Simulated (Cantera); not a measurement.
Input (Python, Cantera) and output of one run.

```python
import numpy as np
import cantera as ct

gas_names = """
    SiCL2 CL N2 N2O
""".split()
cond_names = """
    Si(cr) Si(L) Si2N2O(s) Si3N4(a)
""".split()


def load(file, names, dense=False):
    # The tables refer to 1 bar. Condensed volumes are neglected.
    table = {s.name: s for s in ct.Species.list_from_file(file)}
    out = []
    for n in names:
        d = dict(table[n].input_data)
        d["thermo"] = dict(d["thermo"], **{"reference-pressure": 1e5})
        if dense:
            d["equation-of-state"] = {"model": "constant-volume", "density": "1e6 g/cm^3"}
        out.append(ct.Species.from_dict(d))
    return out


species = {s.name: s for s in load("nasa_gas.yaml", gas_names) + load("nasa_condensed.yaml", cond_names)}
# Each term lists the table entries of one substance; the one whose range holds T is used.
reactions = {
    'SiCl2(g) = 2 Cl(g) + Si':
        [(-1, ['SiCL2']), (2, ['CL']), (1, ['Si(cr)', 'Si(L)'])],
    '4 N2(g) + 3 Si2N2O = 2 Si3N4 + 3 N2O(g)':
        [(-4, ['N2']), (-3, ['Si2N2O(s)']), (2, ['Si3N4(a)']), (3, ['N2O'])],
}


def pick(names, T):
    return next(species[n] for n in names if species[n].thermo.min_temp <= T <= species[n].thermo.max_temp)


results = []
for label, terms in reactions.items():
    print(label)
    print("     T/K   dH/kJ  dS/(J/K)   dG/kJ   log10 K")
    for T in [300, 800, 900, 1000, 1100, 1200, 1300, 1400, 1500, 1600, 1700, 1800]:
        used = [(nu, pick(names, T)) for nu, names in terms]
        dH = sum(nu * s.thermo.h(T) for nu, s in used) / 1e6
        dS = sum(nu * s.thermo.s(T) for nu, s in used) / 1e3
        dG = dH - T * dS / 1e3
        logK = -dG * 1e6 / (ct.gas_constant * T * np.log(10))
        results.append((label, T, dH, dS, dG, logK, [s.name for _, s in used]))
        print(f"{T:8g} {dH:8.1f} {dS:8.1f} {dG:8.1f} {logK:8.2f}")
```

Result:

```
SiCl2(g) = 2 Cl(g) + Si
     T/K   dH/kJ  dS/(J/K)   dG/kJ   log10 K
     300    411.2     67.9    390.9   -68.05
     800    418.1     81.2    353.1   -23.06
     900    419.4     82.8    344.9   -20.02
    1000    420.8     84.2    336.6   -17.58
    1100    422.1     85.5    328.1   -15.58
    1200    423.5     86.7    319.5   -13.91
    1300    424.9     87.8    310.8   -12.49
    1400    426.3     88.8    301.9   -11.26
    1500    427.7     89.8    293.0   -10.20
    1600    429.1     90.7    284.0    -9.27
    1700    480.7    121.2    274.6    -8.44
    1800    481.9    121.9    262.4    -7.61
4 N2(g) + 3 Si2N2O = 2 Si3N4 + 3 N2O(g)
     T/K   dH/kJ  dS/(J/K)   dG/kJ   log10 K
     300   1597.7    -18.7   1603.3  -279.15
     800   1581.7    -48.8   1620.7  -105.82
     900   1580.4    -50.4   1625.7   -94.35
    1000   1579.8    -50.9   1630.8   -85.18
    1100   1579.7    -51.1   1635.9   -77.68
    1200   1580.0    -50.8   1641.0   -71.43
    1300   1580.8    -50.1   1646.0   -66.14
    1400   1581.9    -49.3   1651.0   -61.60
    1500   1583.2    -48.5   1655.9   -57.66
    1600   1584.5    -47.6   1660.7   -54.22
    1700   1585.8    -46.8   1665.4   -51.17
    1800   1587.0    -46.1   1670.1   -48.46
```

Standard-state values (1 bar) from the NASA 1993 polynomials, evaluated with Cantera. Condensed species are held in their standard states even where they would react or evaporate.
